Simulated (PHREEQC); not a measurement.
2.4 g of hydrous ferric oxide (600 m²/g; 0.2 weak and 0.005 strong sites per Fe, Dzombak-Morel constants, diffuse double layer) in 1 kg of water with 0.05 mol/kgw of an inert sodium salt and 0.00091 mol NaAsO2, at 25 °C; the pH is set by adding NaOH or the inert anion's acid. The system is closed to oxygen. The system is closed to CO2. Precipitation was switched off in this run.

The numbers come from PHREEQC with the ion-association model, wateq4f.dat.

### Question
Predict surface charge σ (C/m²), surface potential ψ (mV) at pH = 3.5, 4, 8.5, 9.

### Answer
| pH | surface charge σ (C/m²) | surface potential ψ (mV) |
|---|---|---|
| 3.5 | 0.289 | 157 |
| 4 | 0.260 | 152 |
| 8.5 | -0.010 | -19 |
| 9 | -0.025 | -44 |

The oxide is taken as insoluble; below pH 4 it would dissolve.
